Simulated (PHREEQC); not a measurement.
PHREEQC input (ion-association model, phreeqc.dat):

```
SOLUTION 1
  temp 20
  units mmol/kgw
  pH 7 charge
  N(5) 84.058
  Cu(2) 42
  Cl 5.8
  Na 5.8
END
```

Output:

```
Initial solution 1.

-----------------------------Solution composition------------------------------

	Elements           Molality       Moles

	Cl                5.800e-03   5.800e-03
	Cu(2)             4.200e-02   4.200e-02
	N(5)              8.406e-02   8.406e-02
	Na                5.800e-03   5.800e-03

----------------------------Description of solution----------------------------

                                       pH  =   4.230      Charge balance
                                       pe  =   4.000
    Specific Conductance (µS/cm,  20°C)  = 7638
                        Density (g/cm³)  =   1.00493
                               Volume (L)  =   1.00328
                        Activity of water  =   0.998
                 Ionic strength (mol/kgw)  =   1.315e-01
                       Mass of water (kg)  =   1.000e+00
                 Total alkalinity (eq/kg)  =  -5.800e-05
                       Temperature (°C)  =  20.00
                  Electrical balance (eq)  =   7.159e-12
 Percent error, 100*(Cat-|An|)/(Cat+|An|)  =   0.00
                               Iterations  =   8
                                  Total H  = 1.110125e+02
                                  Total O  = 5.575840e+01

----------------------------Distribution of species----------------------------

                                               Log       Log       Log    mole V
   Species          Molality    Activity  Molality  Activity     Gamma  cm³/mol

   H+              7.228e-05   5.894e-05    -4.141    -4.230    -0.089      0.00
   OH-             1.561e-10   1.159e-10    -9.806    -9.936    -0.130     -3.89
   H2O             5.551e+01   9.977e-01     1.744    -0.001     0.000     18.05
Cl            5.800e-03
   Cl-             5.616e-03   4.203e-03    -2.251    -2.376    -0.126     18.20
   CuCl+           1.831e-04   1.375e-04    -3.737    -3.862    -0.124      2.38
   CuCl2           2.850e-07   2.938e-07    -6.545    -6.532     0.013     24.79
   CuCl3-          5.331e-12   4.004e-12   -11.273   -11.398    -0.124     (0)
   CuCl4-2         2.163e-16   7.498e-17   -15.665   -16.125    -0.460     (0)
Cu(2)         4.200e-02
   Cu+2            4.180e-02   1.559e-02    -1.379    -1.807    -0.428    -25.87
   CuCl+           1.831e-04   1.375e-04    -3.737    -3.862    -0.124      2.38
   Cu2(OH)2+2      5.290e-06   1.840e-06    -5.277    -5.735    -0.459     (0)
   CuOH+           3.515e-06   2.640e-06    -5.454    -5.578    -0.124     (0)
   CuCl2           2.850e-07   2.938e-07    -6.545    -6.532     0.013     24.79
   Cu(OH)2         9.058e-08   9.336e-08    -7.043    -7.030     0.013     (0)
   CuCl3-          5.331e-12   4.004e-12   -11.273   -11.398    -0.124     (0)
   CuCl4-2         2.163e-16   7.498e-17   -15.665   -16.125    -0.460     (0)
   Cu(OH)3-        1.240e-16   9.523e-17   -15.907   -16.021    -0.115     (0)
   Cu(OH)4-2       9.246e-25   3.217e-25   -24.034   -24.493    -0.459     (0)
H(0)          5.019e-20
   H2              2.510e-20   2.587e-20   -19.600   -19.587     0.013     28.61
N(5)          8.406e-02
   NO3-            8.406e-02   6.157e-02    -1.075    -1.211    -0.135     29.29
Na            5.800e-03
   Na+             5.800e-03   4.474e-03    -2.237    -2.349    -0.113     -1.31
   NaOH            5.030e-23   5.185e-23   -22.298   -22.285     0.013     (0)
O(0)          0.000e+00
   O2              0.000e+00   0.000e+00   -54.862   -54.849     0.013     29.98

------------------------------Saturation indices-------------------------------

  Phase               SI** log IAP   log K(293 K,   1 atm)

  H2(g)           -16.50    -19.59   -3.09  H2
  H2O(g)           -1.63     -0.00    1.63  H2O
  Halite           -6.29     -4.73    1.57  NaCl
  O2(g)           -51.99    -54.85   -2.85  O2

**For a gas, SI = log10(fugacity). Fugacity = pressure * phi / 1 atm.
  For ideal gases, phi = 1.
```

This is a speciation only: nothing precipitates in the calculation. Rows of some solids may be left out of the saturation table. The pe isn't typed and stays at its default of 4, so the indices of metals, sulfur and redox gases mean little.
